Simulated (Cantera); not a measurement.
Charge: 1 mol acetone, 0.017 mol O₂, equilibrated at 1925 K and 10.0 mbar.

Cantera equilibrium calculation (NASA polynomials, part measured and part estimated; ideal gas, pure solids and liquids). Candidate condensed phases: C, C₆H₆, C₇H₈, C₈H₁₈, H₂O; 110 gas species. The feed counts by its element totals alone. Equilibrium is a limit: real reactors are often held back by kinetics, nucleation or transport.

Base state: H₂ 0.736, CO 0.255, H 0.00820, C₂H₂ (acetylene) 0.000337 (mole fractions); condensed: C(graphite).

What changes in the equilibrium state with this change: acetone replaced by CH₃OH?


| species | before | after |
|---|---|---|
| H₂ | 0.736 | 0.650 |
| CO | 0.255 | 0.331 |
| H₂O | 3.01e-7 | 0.0101 |
| C₂H₂ (acetylene) | 0.000337 | <1e-9 |
| CO₂ | 2.42e-8 | 0.00119 |
| OH | <1e-9 | 1.03e-5 |
| C(graphite), mol | 1.96 | 0 |

What changes in the equilibrium state with this change: pressure from 10.0 mbar to 0.170 bar?


| species | before | after |
|---|---|---|
| H₂ | 0.736 | 0.742 |
| CO | 0.255 | 0.256 |
| H | 0.00820 | 0.00200 |
| CH₄ | 2.83e-6 | 4.88e-5 |
| C₂H₂ (acetylene) | 0.000337 | 0.000340 |
| C(graphite), mol | 1.96 | 1.96 |
